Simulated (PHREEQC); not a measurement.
Part of a PHREEQC output (ion-association model, wateq4f.dat) (species under 1e-09 mol/kgw left out):

```
Initial solution 1.

-----------------------------Solution composition------------------------------

	Elements           Molality       Moles

	Cl                9.000e-04   9.000e-04
	Mg                1.000e-04   1.000e-04
	Ni                3.500e-04   3.500e-04
	S(6)              3.900e-02   3.900e-02

----------------------------Description of solution----------------------------

                                       pH  =   1.365      Charge balance
                                       pe  =   4.000
                        Activity of water  =   0.998
                 Ionic strength (mol/kgw)  =   6.409e-02
                       Mass of water (kg)  =   1.000e+00
                 Total alkalinity (eq/kg)  =  -7.800e-02
                       Temperature (°C)  =  25.00
                  Electrical balance (eq)  =   3.547e-14
 Percent error, 100*(Cat-|An|)/(Cat+|An|)  =   0.00
                               Iterations  =   9
                                  Total H  = 1.110904e+02
                                  Total O  = 5.566222e+01

----------------------------Distribution of species----------------------------

                                               Log       Log       Log    mole V
   Species          Molality    Activity  Molality  Activity     Gamma  cm³/mol

   H+              5.115e-02   4.315e-02    -1.291    -1.365    -0.074      0.00
   H2O             5.551e+01   9.984e-01     1.744    -0.001     0.000     18.07
Cl            9.000e-04
   Cl-             8.998e-04   7.163e-04    -3.046    -3.145    -0.099     (0)
   NiCl+           2.328e-07   1.878e-07    -6.633    -6.726    -0.093     (0)
Mg            1.000e-04
   Mg+2            6.484e-05   2.953e-05    -4.188    -4.530    -0.342     (0)
   MgSO4           3.516e-05   3.568e-05    -4.454    -4.448     0.006     (0)
Ni            3.500e-04
   Ni+2            2.463e-04   1.044e-04    -3.608    -3.981    -0.373     (0)
   NiSO4           1.034e-04   1.049e-04    -3.986    -3.979     0.006     (0)
   NiCl+           2.328e-07   1.878e-07    -6.633    -6.726    -0.093     (0)
   Ni(SO4)2-2      6.854e-08   2.904e-08    -7.164    -7.537    -0.373     (0)
S(6)          3.900e-02
   HSO4-           2.685e-02   2.163e-02    -1.571    -1.665    -0.094     (0)
   SO4-2           1.201e-02   5.155e-03    -1.920    -2.288    -0.367     (0)
   NiSO4           1.034e-04   1.049e-04    -3.986    -3.979     0.006     (0)
   MgSO4           3.516e-05   3.568e-05    -4.454    -4.448     0.006     (0)
   Ni(SO4)2-2      6.854e-08   2.904e-08    -7.164    -7.537    -0.373     (0)

------------------------------Saturation indices-------------------------------

  Phase               SI** log IAP   log K(298 K,   1 atm)

  Brucite         -18.64     -1.80   16.84  Mg(OH)2
  Bunsenite       -13.70     -1.25   12.45  NiO
  Epsomite         -4.68     -6.82   -2.14  MgSO4:7H2O
  H2(g)           -10.73    -13.88   -3.15  H2
  H2O(g)           -1.51     -0.00    1.51  H2O
  Morenosite       -3.91     -6.27   -2.36  NiSO4:7H2O
  Ni(OH)2         -12.05     -1.25   10.80  Ni(OH)2
  Ni4(OH)6SO4     -42.03    -10.03   32.00  Ni4(OH)6SO4
  O2(g)           -61.73    -64.62   -2.89  O2
  Retgersite       -4.23     -6.27   -2.04  NiSO4:6H2O

**For a gas, SI = log10(fugacity). Fugacity = pressure * phi / 1 atm.
  For ideal gases, phi = 1.
```

What share of the Mg does its main species hold, and what mean charge does dissolved Mg carry?

Mg+2 holds 65 % of the Mg; over all its species the charge per Mg is 1.30.

Precipitation was switched off in this run. Species that the database lacks are ignored. Rows of some solids may be left out of the saturation table. The pe isn't typed and stays at its default of 4, so the indices of metals, sulfur and redox gases mean little.
